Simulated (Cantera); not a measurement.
A perfectly stirred reactor is fed with C2H4 : O2 : N2 = 1 : 5.66 : 15.3 (molar parts), at 1.40 bar; it is adiabatic with a 625 K inlet, and is followed from long to short residence time, starting on the burning branch (τ in s: 0.048, 0.02, 0.008, 0.0033, 0.0013, 0.00055, 0.00022, 9.2e-05, 3.8e-05, 1.5e-05, 6.3e-06).

Cantera simulation using GRI-Mech 3.0 (53 species, 325 reactions); the numbers are that mechanism's predictions, not measurements. GRI-Mech 3.0 was tuned for natural gas; its chemistry of ethylene as a main component is partial and can be far from experiment.

Task: Predict: blow-out, bracketed by the residence times tried; x(C2H4) at τ = 48.0 ms; x(O2) at τ = 48.0 ms; x(HO2) at τ = 48.0 ms; x(OH) at τ = 48.0 ms; x(C2H4) at τ = 0.550 ms; x(O2) at τ = 0.550 ms; x(HO2) at τ = 0.550 ms; x(OH) at τ = 0.550 ms.

Result: 
- blow-out, bracketed by the residence times tried: burning at 38.0 µs, out at 15.0 µs
- x(C2H4) at τ = 48.0 ms: 1.83e-6
- x(O2) at τ = 48.0 ms: 0.120
- x(HO2) at τ = 48.0 ms: 3.90e-6
- x(OH) at τ = 48.0 ms: 0.00402
- x(C2H4) at τ = 0.550 ms: 4.41e-5
- x(O2) at τ = 0.550 ms: 0.122
- x(HO2) at τ = 0.550 ms: 1.29e-5
- x(OH) at τ = 0.550 ms: 0.00861
